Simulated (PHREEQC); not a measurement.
PHREEQC input (ion-association model, wateq4f.dat):

```
SOLUTION 1
  temp 20
  units mol/kgw
  pH 7 charge
  N(5) 0.005
  Cu(2) 0.0025
  F 0.0076
  Na 0.003884
  S(6) 4.2e-05
END
```

Output (species under 1e-12 mol/kgw left out):

```
Initial solution 1.

-----------------------------Solution composition------------------------------

	Elements           Molality       Moles

	Cu(2)             2.500e-03   2.500e-03
	F                 7.600e-03   7.600e-03
	N(5)              5.000e-03   5.000e-03
	Na                3.884e-03   3.884e-03
	S(6)              4.200e-05   4.200e-05

----------------------------Description of solution----------------------------

                                       pH  =   3.234      Charge balance
                                       pe  =   4.000
                        Activity of water  =   1.000
                 Ionic strength (mol/kgw)  =   1.180e-02
                       Mass of water (kg)  =   1.000e+00
                 Total alkalinity (eq/kg)  =  -3.800e-03
                       Temperature (°C)  =  20.00
                  Electrical balance (eq)  =   7.068e-17
 Percent error, 100*(Cat-|An|)/(Cat+|An|)  =   0.00
                               Iterations  =  10
                                  Total H  = 1.110162e+02
                                  Total O  = 5.552138e+01

----------------------------Distribution of species----------------------------

                                               Log       Log       Log    mole V
   Species          Molality    Activity  Molality  Activity     Gamma  cm³/mol

   H+              6.426e-04   5.839e-04    -3.192    -3.234    -0.042      0.00
   OH-             1.301e-11   1.162e-11   -10.886   -10.935    -0.049     (0)
   H2O             5.551e+01   9.997e-01     1.744    -0.000     0.000     18.05
Cu(2)         2.500e-03
   Cu+2            2.377e-03   1.567e-03    -2.624    -2.805    -0.181     (0)
   CuF+            1.160e-04   1.039e-04    -3.936    -3.983    -0.048     (0)
   CuSO4           6.731e-06   6.749e-06    -5.172    -5.171     0.001     (0)
   CuOH+           2.996e-08   2.682e-08    -7.523    -7.571    -0.048     (0)
   Cu2(OH)2+2      2.950e-10   1.900e-10    -9.530    -9.721    -0.191     (0)
   Cu(OH)2         9.568e-11   9.594e-11   -10.019   -10.018     0.001     (0)
F             7.600e-03
   F-              4.272e-03   3.818e-03    -2.369    -2.418    -0.049     (0)
   HF              3.050e-03   3.058e-03    -2.516    -2.515     0.001     (0)
   CuF+            1.160e-04   1.039e-04    -3.936    -3.983    -0.048     (0)
   HF2-            4.807e-05   4.296e-05    -4.318    -4.367    -0.049     (0)
   H2F2            2.905e-05   2.913e-05    -4.537    -4.536     0.001     (0)
   NaF             7.617e-06   7.638e-06    -5.118    -5.117     0.001     (0)
N(5)          5.000e-03
   NO3-            5.000e-03   4.460e-03    -2.301    -2.351    -0.050     (0)
Na            3.884e-03
   Na+             3.876e-03   3.477e-03    -2.412    -2.459    -0.047     (0)
   NaF             7.617e-06   7.638e-06    -5.118    -5.117     0.001     (0)
   NaSO4-          4.100e-07   3.687e-07    -6.387    -6.433    -0.046     (0)
S(6)          4.200e-05
   SO4-2           3.362e-05   2.185e-05    -4.473    -4.660    -0.187     (0)
   CuSO4           6.731e-06   6.749e-06    -5.172    -5.171     0.001     (0)
   HSO4-           1.243e-06   1.115e-06    -5.905    -5.953    -0.047     (0)
   NaSO4-          4.100e-07   3.687e-07    -6.387    -6.433    -0.046     (0)

------------------------------Saturation indices-------------------------------

  Phase               SI** log IAP   log K(293 K,   1 atm)

  Antlerite        -8.43     -0.14    8.29  Cu3(OH)4SO4
  Brochantite     -11.82      3.52   15.34  Cu4(OH)6SO4
  Chalcanthite     -4.81     -7.47   -2.66  CuSO4:5H2O
  Cu(OH)2          -5.17      3.66    8.83  Cu(OH)2
  Cu2(OH)3NO3      -7.72      1.74    9.46  Cu2(OH)3NO3
  CuF2             -7.19     -7.64   -0.45  CuF2
  CuF2:2H2O        -3.14     -7.64   -4.50  CuF2:2H2O
  CuOCuSO4        -15.78     -3.80   11.97  CuO:CuSO4
  CuSO4           -10.70     -7.47    3.24  CuSO4
  H2(g)           -14.47    -17.60   -3.13  H2
  H2O(g)           -1.64     -0.00    1.64  H2O
  Langite         -13.76      3.52   17.29  Cu4(OH)6SO4:H2O
  Mirabilite       -8.23     -9.58   -1.35  Na2SO4:10H2O
  O2(g)           -55.98    -58.83   -2.85  O2
  Tenorite         -4.15      3.66    7.81  CuO
  Thenardite       -9.41     -9.58   -0.17  Na2SO4

**For a gas, SI = log10(fugacity). Fugacity = pressure * phi / 1 atm.
  For ideal gases, phi = 1.
```

This is a speciation only: nothing precipitates in the calculation. Rows of some solids may be left out of the saturation table. The pe isn't typed and stays at its default of 4, so the indices of metals, sulfur and redox gases mean little.
